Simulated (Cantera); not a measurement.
**Equilibrium for silicon carbide growth: CH₃SiH₃ + C₂H₄ + H₂**

A closed system holds: 1 mol CH₃SiH₃, a varied amount of C₂H₄, 210 mol H₂, at 20000 Pa.

These are equilibrium values from Cantera (NASA tables, ideal gas, pure condensed phases), not measurements of a reactor. Candidate condensed phases: C, C₆H₆, C₇H₈, C₈H₁₈, Si, SiC; 87 gas species. The feed counts by its element totals alone. Kinetics and transport are ignored.

Problem. Map the stable condensed phases over T = 1325, 1350, 1375, 1400, 1425, 1450, 1475, 1500, 1525, 1550 K and n(C₂H₄) in mol = 0.036, 0.058, 0.092, 0.15, 0.24, 0.38, 0.6.

Solution. 
```
T in K \ n(C₂H₄) in mol
         0.036 0.058 0.092  0.15  0.24  0.38   0.6
   1550      A     B     B     B     B     B     B
   1525      A     B     B     B     B     B     B
   1500      A     B     B     B     B     B     B
   1475      A     A     B     B     B     B     B
   1450      A     A     B     B     B     B     B
   1425      A     A     B     B     B     B     B
   1400      A     A     A     B     B     B     B
   1375      A     A     A     B     B     B     B
   1350      A     A     A     B     B     B     B
   1325      A     A     A     B     B     B     B
```
A: SiC; B: C + SiC.
